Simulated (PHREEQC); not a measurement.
PHREEQC input (ion-association model, wateq4f.dat):

```
SOLUTION 1
  temp 6.4
  units mol/kgw
  pH 7 charge
  F 0.058
  Na 0.0022
  N(-3) 0.0252
  Si 0.0016
END
```

Output (species under 1e-10 mol/kgw left out):

```
Initial solution 1.

-----------------------------Solution composition------------------------------

	Elements           Molality       Moles

	F                 5.800e-02   5.800e-02
	N(-3)             2.520e-02   2.520e-02
	Na                2.200e-03   2.200e-03
	Si                1.600e-03   1.600e-03

----------------------------Description of solution----------------------------

                                       pH  =   3.072      Charge balance
                                       pe  =   4.000
                        Activity of water  =   0.999
                 Ionic strength (mol/kgw)  =   2.994e-02
                       Mass of water (kg)  =   1.000e+00
                 Total alkalinity (eq/kg)  =  -3.060e-02
                       Temperature (°C)  =   6.40
                  Electrical balance (eq)  =  -5.421e-16
 Percent error, 100*(Cat-|An|)/(Cat+|An|)  =  -0.00
                               Iterations  =  15
                                  Total H  = 1.111374e+02
                                  Total O  = 5.550622e+01

----------------------------Distribution of species----------------------------

                                               Log       Log       Log    mole V
   Species          Molality    Activity  Molality  Activity     Gamma  cm³/mol

   H+              9.663e-04   8.477e-04    -3.015    -3.072    -0.057      0.00
   H2O             5.551e+01   9.987e-01     1.744    -0.001     0.000     18.02
F             5.800e-02
   F-              2.375e-02   2.014e-02    -1.624    -1.696    -0.072     (0)
   HF              1.844e-02   1.857e-02    -1.734    -1.731     0.003     (0)
   H2F2            1.696e-03   1.708e-03    -2.771    -2.768     0.003     (0)
   SiF6-2          1.600e-03   8.643e-04    -2.796    -3.063    -0.267     (0)
   HF2-            1.399e-03   1.187e-03    -2.854    -2.926    -0.072     (0)
   NaF             2.145e-05   2.160e-05    -4.669    -4.666     0.003     (0)
N(-3)         2.520e-02
   NH4+            2.520e-02   2.152e-02    -1.599    -1.667    -0.069     (0)
   NH3             3.550e-09   3.550e-09    -8.450    -8.450     0.000     (0)
Na            2.200e-03
   Na+             2.179e-03   1.864e-03    -2.662    -2.730    -0.068     (0)
   NaF             2.145e-05   2.160e-05    -4.669    -4.666     0.003     (0)
Si            1.600e-03
   SiF6-2          1.600e-03   8.643e-04    -2.796    -3.063    -0.267     (0)

------------------------------Saturation indices-------------------------------

  Phase               SI** log IAP   log K(279 K,   1 atm)

  Chalcedony       -7.79    -11.57   -3.78  SiO2
  Cristobalite     -7.72    -11.57   -3.86  SiO2
  H2(g)           -14.14    -17.21   -3.06  H2
  H2O(g)           -2.02     -0.00    2.02  H2O
  NH3(g)          -10.62     -8.45    2.17  NH3
  O2(g)           -61.64    -64.37   -2.73  O2
  Quartz           -7.30    -11.57   -4.27  SiO2
  Silicagel        -8.34    -11.57   -3.23  SiO2
  SiO2(a)          -8.70    -11.57   -2.87  SiO2

**For a gas, SI = log10(fugacity). Fugacity = pressure * phi / 1 atm.
  For ideal gases, phi = 1.
```

Precipitation was switched off in this run. wateq4f.dat counts part of the HF as a dimer, H2F2, which phreeqc.dat doesn't know; its constant is uncertain. At this temperature some constants are extrapolated from 25 °C, and those without enthalpy data are left unchanged. SiF6-2 is the database's only silicon fluoride. Rows of some solids may be left out of the saturation table. The pe isn't typed and stays at its default of 4, so the indices of metals, sulfur and redox gases mean little. Solids whose constants lack an enthalpy keep their 25 °C log K in the table.
